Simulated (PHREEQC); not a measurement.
0.05 mol of Celestite (SrSO4) is brought to equilibrium with 1 kg of water holding 0.01 mol NaCl, at 50 °C, the pH being set by adding NaOH or HCl. O2 is buffered at 0.21 atm. The system is closed to CO2. Only these solids could form: Celestite.

All values are PHREEQC results (ion-association model, phreeqc.dat), not measurements.

```tsv
pH	dissolved Sr (mol/kgw)	dissolved S (mol/kgw)	HSO4- (mol/kgw)
2	0.00111	0.00111	0.000556
2.56	0.000812	0.000812	0.000187
3.12	0.000719	0.000719	5.62e-5
3.69	0.000691	0.000691	1.56e-5
4.25	0.000684	0.000684	4.32e-6
4.81	0.000682	0.000682	1.19e-6
5.38	0.000681	0.000681	(withheld)
5.94	0.000681	0.000681	8.85e-8
6.5	0.000681	0.000681	2.44e-8
7.06	0.000681	0.000681	6.71e-9
7.62	0.000681	0.000681	(withheld)
8.19	0.000681	0.000681	4.98e-10
8.75	0.000681	0.000681	1.37e-10
9.31	0.000682	0.000682	(withheld)
9.88	0.000686	0.000686	1.02e-11
10.44	0.000700	0.000700	(withheld)
11	0.000747	0.000747	7.82e-13
```

Q: What belongs in the gaps?

A: 
- 5.38, HSO4- (mol/kgw): 3.21e-7
- 7.62, HSO4- (mol/kgw): 1.85e-9
- 9.31, HSO4- (mol/kgw): 3.78e-11
- 10.44, HSO4- (mol/kgw): 2.81e-12

At this temperature some constants are extrapolated from 25 °C, and those without enthalpy data are left unchanged.
